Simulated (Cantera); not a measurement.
What does this Cantera script print?

```python
import numpy as np
import cantera as ct

gas = ct.Solution("gri30.yaml")
gas.TPX = 1600, 100000, {'C2H4': 0.0046, 'O2': 0.002, 'N2': 1}
reactor = ct.IdealGasConstPressureReactor(gas, energy="off", clone=False)
net = ct.ReactorNet([reactor])
net.rtol, net.atol = 1e-08, 1e-18
show = ['C2H4', 'O2', 'N2O', 'CH2O', 'OH', 'NO2', 'O']
times = np.geomspace(0.0007, 100, 10)

steps = ct.SolutionArray(gas, extra=["t"])
rows = []
print(f"{'t/s':>10s}{'T/K':>9s}{'P/Pa':>11s}" + "".join(f"{s:>11s}" for s in show))
for t in times:
    while net.time < t:
        t_next = net.step()
        steps.append(gas.state, t=t_next)
    rows.append([np.interp(t, steps.t, y) for y in (steps.T, steps.P, *steps(*show).X.T)])
    print(f"{t:10.3e}{rows[-1][0]:9.1f}{rows[-1][1]:11.4g}" + "".join(f"{x:11.3e}" for x in rows[-1][2:]))
rate = np.gradient(steps.T, steps.t)
print("integrator steps:", len(steps.t))
if steps.T.max() > steps.T[0] + 200:
    print(f"time of steepest temperature rise: {steps.t[rate.argmax()]:.4e} s")
gas.TPX = 1600, 100000, {'C2H4': 0.0046, 'O2': 0.002, 'N2': 1}
gas.equilibrate("TP")
print(f"equilibrium (TP): T = {gas.T:.1f} K  " + "  ".join(f"{s} {gas[s].X[0]:.3e}" for s in show))
```

Result:

```
       t/s      T/K       P/Pa       C2H4         O2        N2O       CH2O         OH        NO2          O
 7.000e-04   1600.0      1e+05  8.482e-04  8.704e-04  2.448e-09  5.541e-06  8.603e-06  6.028e-11  2.160e-06
 2.617e-03   1600.0      1e+05  1.861e-05  1.189e-04  6.225e-09  3.851e-07  7.582e-07  1.639e-11  5.393e-08
 9.787e-03   1600.0      1e+05  4.867e-06  3.189e-05  3.452e-09  6.941e-08  1.703e-07  9.020e-12  3.839e-09
 3.659e-02   1600.0      1e+05  2.311e-06  6.626e-06  7.657e-10  1.809e-08  6.474e-08  2.677e-12  3.308e-10
 1.368e-01   1600.0      1e+05  1.923e-06  2.854e-07  3.102e-10  8.742e-09  4.411e-08  1.384e-13  1.391e-11
 5.116e-01   1600.0      1e+05  1.902e-06  7.728e-12  2.424e-10  7.780e-09  4.048e-08  1.484e-14  3.640e-12
 1.913e+00   1600.0      1e+05  1.878e-06  3.075e-13  1.430e-10  5.947e-09  3.381e-08  6.202e-15  3.079e-12
 7.153e+00   1600.0      1e+05  1.839e-06  1.185e-13  1.082e-10  2.647e-09  2.074e-08  2.360e-15  1.990e-12
 2.674e+01   1600.0      1e+05  1.805e-06  8.703e-15  4.568e-11  3.357e-10  5.501e-09  2.385e-16  5.695e-13
 1.000e+02   1600.0      1e+05  1.815e-06  3.871e-18  9.152e-13  1.228e-11  1.148e-10  1.186e-19  1.220e-14
integrator steps: 1875
equilibrium (TP): T = 1600.0 K  C2H4 6.224e-08  O2 1.070e-24  N2O 3.273e-19  CH2O 1.104e-11  OH 2.678e-14  NO2 4.447e-29  O 1.510e-17
```

Computed with Cantera and GRI-Mech 3.0 (53 species, 325 reactions). GRI-Mech 3.0 was tuned for natural gas; its chemistry of ethylene as a main component is partial and can be far from experiment. GRI-Mech 3.0 stops at C3 and has no aromatics, soot or wall deposition, so with more carbon than oxygen in the feed, carbon stays in small species such as C2H2 where larger ones or solid carbon would form.
